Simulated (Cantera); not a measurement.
Input (Python, Cantera):

```python
import numpy as np
import cantera as ct

gas = ct.Solution("gri30.yaml")
gas.TPX = 1450, 1000000, {'C2H4': 0.018, 'O2': 0.017, 'N2': 1}
inlet = ct.Reservoir(gas, clone=True)

reactor = ct.IdealGasConstPressureReactor(gas, energy="off", clone=False)
exhaust = ct.Reservoir(gas, clone=True)
tau = [1.6, 0.73, 0.33, 0.15, 0.066, 0.03, 0.013, 0.0059, 0.0027, 0.0012][0]
for a, b in ((inlet, reactor), (reactor, exhaust)):
    ct.MassFlowController(a, b, mdot=lambda t: reactor.mass / tau)
net = ct.ReactorNet([reactor])
show = ['C2H4', 'O2', 'H2', 'CO', 'NO', 'O']

rows = []
print(f"{'tau/s':>10s}{'T/K':>9s}" + "".join(f"{s:>11s}" for s in show))
for tau in [1.6, 0.73, 0.33, 0.15, 0.066, 0.03, 0.013, 0.0059, 0.0027, 0.0012]:
    net.initial_time = 0.0
    net.advance(30 * tau)
    before = gas.X
    net.advance(40 * tau)
    drift = np.max(np.abs(gas.X - before) / (gas.X + 1e-9))
    rows.append([gas.T, *gas[show].X, drift])
    print(f"{tau:10.3e}{gas.T:9.1f}" + "".join(f"{x:11.3e}" for x in gas[show].X))
```

It prints:

```
     tau/s      T/K       C2H4         O2         H2         CO         NO          O
 1.600e+00   1450.0  4.555e-04  1.138e-04  1.281e-02  1.500e-02  1.420e-09  4.752e-10
 7.300e-01   1450.0  5.202e-04  1.776e-04  1.261e-02  1.497e-02  2.100e-09  1.005e-09
 3.300e-01   1450.0  6.169e-04  2.680e-04  1.248e-02  1.507e-02  2.963e-09  2.136e-09
 1.500e-01   1450.0  7.551e-04  3.922e-04  1.238e-02  1.524e-02  4.060e-09  4.500e-09
 6.600e-02   1450.0  9.604e-04  5.692e-04  1.226e-02  1.546e-02  5.612e-09  9.756e-09
 3.000e-02   1450.0  1.237e-03  7.981e-04  1.212e-02  1.565e-02  7.758e-09  2.050e-08
 1.300e-02   1450.0  1.642e-03  1.123e-03  1.190e-02  1.578e-02  1.116e-08  4.507e-08
 5.900e-03   1450.0  2.163e-03  1.535e-03  1.158e-02  1.576e-02  1.592e-08  9.487e-08
 2.700e-03   1450.0  2.839e-03  2.074e-03  1.112e-02  1.553e-02  2.250e-08  1.974e-07
 1.200e-03   1450.0  3.729e-03  2.821e-03  1.045e-02  1.500e-02  3.135e-08  4.168e-07
```

Cantera simulation using GRI-Mech 3.0 (53 species, 325 reactions); the numbers are that mechanism's predictions, not measurements. GRI-Mech 3.0 was tuned for natural gas; its chemistry of ethylene as a main component is partial and can be far from experiment.
